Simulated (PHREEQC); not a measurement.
NH3 is added in steps, without added water, to 1 kg of water holding 0.12 mol/kgw MgSO4, at 25 °C. Oxygen is held at 0.21 atm. No CO2 enters from the air. Solids allowed: Brucite, Epsomite. Others were left out.

Base run: PHREEQC, ion-association model, wateq4f.dat. Each further column changes one thing. The table gives pH.

```json
[
 {"NH3 added (mol)": "0", "base": "6.76", "MgSO4 from 0.12 to 0.108 mol/kgw": "6.76", "MgSO4 from 0.12 to 0.012 mol/kgw": "[?]", "MgSO4 from 0.12 to 0.06 mol/kgw": "6.79", "no solid may form": "6.76"},
 {"NH3 added (mol)": "0.03875", "base": "9.31", "MgSO4 from 0.12 to 0.108 mol/kgw": "9.33", "MgSO4 from 0.12 to 0.012 mol/kgw": "9.75", "MgSO4 from 0.12 to 0.06 mol/kgw": "9.43", "no solid may form": "10.50"},
 {"NH3 added (mol)": "0.0775", "base": "9.34", "MgSO4 from 0.12 to 0.108 mol/kgw": "9.36", "MgSO4 from 0.12 to 0.012 mol/kgw": "[?]", "MgSO4 from 0.12 to 0.06 mol/kgw": "9.47", "no solid may form": "10.66"},
 {"NH3 added (mol)": "0.1163", "base": "9.36", "MgSO4 from 0.12 to 0.108 mol/kgw": "9.39", "MgSO4 from 0.12 to 0.012 mol/kgw": "10.02", "MgSO4 from 0.12 to 0.06 mol/kgw": "9.52", "no solid may form": "10.75"},
 {"NH3 added (mol)": "0.155", "base": "9.39", "MgSO4 from 0.12 to 0.108 mol/kgw": "9.42", "MgSO4 from 0.12 to 0.012 mol/kgw": "10.13", "MgSO4 from 0.12 to 0.06 mol/kgw": "9.57", "no solid may form": "10.82"},
 {"NH3 added (mol)": "0.1938", "base": "9.42", "MgSO4 from 0.12 to 0.108 mol/kgw": "9.45", "MgSO4 from 0.12 to 0.012 mol/kgw": "10.22", "MgSO4 from 0.12 to 0.06 mol/kgw": "9.62", "no solid may form": "10.87"},
 {"NH3 added (mol)": "0.2325", "base": "9.45", "MgSO4 from 0.12 to 0.108 mol/kgw": "9.48", "MgSO4 from 0.12 to 0.012 mol/kgw": "10.30", "MgSO4 from 0.12 to 0.06 mol/kgw": "9.67", "no solid may form": "10.91"},
 {"NH3 added (mol)": "0.2712", "base": "9.48", "MgSO4 from 0.12 to 0.108 mol/kgw": "9.51", "MgSO4 from 0.12 to 0.012 mol/kgw": "[?]", "MgSO4 from 0.12 to 0.06 mol/kgw": "9.72", "no solid may form": "10.95"},
 {"NH3 added (mol)": "0.31", "base": "9.51", "MgSO4 from 0.12 to 0.108 mol/kgw": "9.55", "MgSO4 from 0.12 to 0.012 mol/kgw": "10.43", "MgSO4 from 0.12 to 0.06 mol/kgw": "9.77", "no solid may form": "10.98"}
]
```

Some entries are withheld; supply them.


- 0, MgSO4 from 0.12 to 0.012 mol/kgw: 6.87
- 0.0775, MgSO4 from 0.12 to 0.012 mol/kgw: 9.89
- 0.2712, MgSO4 from 0.12 to 0.012 mol/kgw: 10.37

 In at least one series the solution becomes supersaturated in solids that the run did not let form, among them Brucite.
